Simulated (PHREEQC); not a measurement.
Part of a PHREEQC output (ion-association model, wateq4f.dat) (species under 1e-09 mol/kgw left out):

```
Initial solution 1.

-----------------------------Solution composition------------------------------

	Elements           Molality       Moles

	C(4)              1.730e-03   1.730e-03  Equilibrium with CO2(g)
	Cl                1.300e-01   1.300e-01
	Na                2.800e-02   2.800e-02
	P                 2.800e-02   2.800e-02
	Si                2.400e-04   2.400e-04

----------------------------Description of solution----------------------------

                                       pH  =   1.077      Charge balance
                                       pe  =   4.000
                        Activity of water  =   0.995
                 Ionic strength (mol/kgw)  =   1.321e-01
                       Mass of water (kg)  =   1.000e+00
                 Total alkalinity (eq/kg)  =  -1.300e-01
                       Total CO2 (mol/kg)  =   1.730e-03
                       Temperature (°C)  =  55.00
                  Electrical balance (eq)  =  -2.066e-14
 Percent error, 100*(Cat-|An|)/(Cat+|An|)  =  -0.00
                               Iterations  =  15
                                  Total H  = 1.111994e+02
                                  Total O  = 5.562264e+01

----------------------------Distribution of species----------------------------

                                               Log       Log       Log    mole V
   Species          Molality    Activity  Molality  Activity     Gamma  cm³/mol

   H+              1.041e-01   8.383e-02    -0.983    -1.077    -0.094      0.00
   H2O             5.551e+01   9.950e-01     1.744    -0.002     0.000     18.28
C(4)          1.730e-03
   CO2             1.730e-03   1.783e-03    -2.762    -2.749     0.013     (0)
   HCO3-           1.439e-08   1.095e-08    -7.842    -7.961    -0.119     (0)
Cl            1.300e-01
   Cl-             1.300e-01   9.508e-02    -0.886    -1.022    -0.136     (0)
Na            2.800e-02
   Na+             2.800e-02   2.113e-02    -1.553    -1.675    -0.122     (0)
P             2.800e-02
   H3PO4           2.594e-02   2.674e-02    -1.586    -1.573     0.013     (0)
   H2PO4-          2.057e-03   1.566e-03    -2.687    -2.805    -0.119     (0)
   HPO4-2          4.164e-09   1.351e-09    -8.381    -8.869    -0.489     (0)
Si            2.400e-04
   H4SiO4          2.400e-04   2.474e-04    -3.620    -3.607     0.013     (0)

------------------------------Saturation indices-------------------------------

  Phase               SI** log IAP   log K(328 K,   1 atm)

  Chalcedony       -0.37     -3.60   -3.23  SiO2
  CO2(g)           -1.00     -2.75   -1.75  CO2
  Cristobalite     -0.38     -3.60   -3.22  SiO2
  H2(g)           -10.15    -13.42   -3.27  H2
  H2O(g)           -0.81     -0.00    0.80  H2O
  Halite           -4.34     -2.70    1.64  NaCl
  Nahcolite        -9.34     -9.64   -0.30  NaHCO3
  Natron          -20.16    -20.41   -0.26  Na2CO3:10H2O
  O2(g)           -53.70    -56.75   -3.05  O2
  Quartz           -0.02     -3.60   -3.58  SiO2
  Silicagel        -0.88     -3.60   -2.72  SiO2
  SiO2(a)          -1.11     -3.60   -2.49  SiO2
  Thermonatrite   -20.33    -20.39   -0.06  Na2CO3:H2O
  Trona           -28.03    -30.03   -2.00  NaHCO3:Na2CO3:2H2O

**For a gas, SI = log10(fugacity). Fugacity = pressure * phi / 1 atm.
  For ideal gases, phi = 1.
```

Question: What share of the P does its main species hold, and what mean charge does dissolved P carry?

Answer: H3PO4 holds 93 % of the P; over all its species the charge per P is -0.07.

No solid was allowed to form. H3PO4, which wateq4f.dat lacks, is added to it with the constant of phreeqc.dat. Constants without temperature data keep their 25 °C values here. Rows of some solids may be left out of the saturation table. The pe isn't typed and stays at its default of 4, so the indices of metals, sulfur and redox gases mean little. Solids whose constants lack an enthalpy keep their 25 °C log K in the table.
